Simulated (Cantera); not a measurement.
**Thermodynamics of fluorocarbon and chlorocarbon gases, feed C₂F₆ + Si**

Input: 1 mol C₂F₆, a varied amount of Si, at 2300 K and 0.00133 bar.

Method: chemical equilibrium by Gibbs-energy minimisation in Cantera with the NASA 1993 tables (ideal gas, pure condensed phases). Candidate condensed phases: C, Si, SiC; 23 gas species. The feed counts by its element totals alone. The tables' values for SiF₃ are old estimates; treat these amounts as uncertain. Gases not in the tables: C₂F₆ and larger saturated fluorocarbons. The numbers say what is thermodynamically allowed, not how fast it happens.

From 0.0078 mol Si to 0.69 mol Si the condensed part is C(graphite). The main Si-bearing gas is SiF₄ throughout.

```tsv
n(Si) (mol)	x F	x CF₂	x SiF₄	x CF₄	x CF	x CF₃	x SiF₃	x C₂F₂	n C(graphite)
0.0078	0.665	0.305	0.00176	0.0136	0.0111	0.00350	7.17e-6	1.29e-5	0.527
0.011	0.664	0.305	0.00248	0.0135	0.0111	0.00350	1.01e-5	1.29e-5	0.530
0.016	0.664	0.305	0.00362	0.0135	0.0111	0.00349	1.48e-5	1.29e-5	0.536
0.024	0.663	0.304	0.00545	0.0134	0.0110	0.00347	2.23e-5	1.28e-5	0.544
0.035	0.662	0.303	0.00798	0.0133	0.0110	0.00345	3.27e-5	1.28e-5	0.557
0.051	0.660	0.301	0.0117	0.0132	0.0110	0.00342	4.81e-5	1.27e-5	0.574
0.073	0.657	0.298	0.0169	0.0130	0.0110	0.00338	6.97e-5	1.26e-5	0.598
0.11	0.653	0.294	0.0259	0.0126	0.0109	0.00332	0.000107	1.25e-5	0.639
0.15	0.648	0.290	0.0359	0.0122	0.0108	0.00324	0.000150	1.23e-5	0.683
0.22	0.638	0.282	0.0542	0.0115	0.0106	0.00310	0.000230	1.19e-5	0.760
0.33	0.623	0.268	0.0856	0.0104	0.0104	0.00288	0.000372	1.13e-5	0.880
0.47	0.599	0.248	0.130	0.00895	0.00999	0.00257	0.000590	1.05e-5	1.03
0.69	0.554	0.212	0.216	0.00652	0.00923	0.00202	0.00106	8.96e-6	1.27
```
x: gas mole fraction; n: condensed amount in mol.
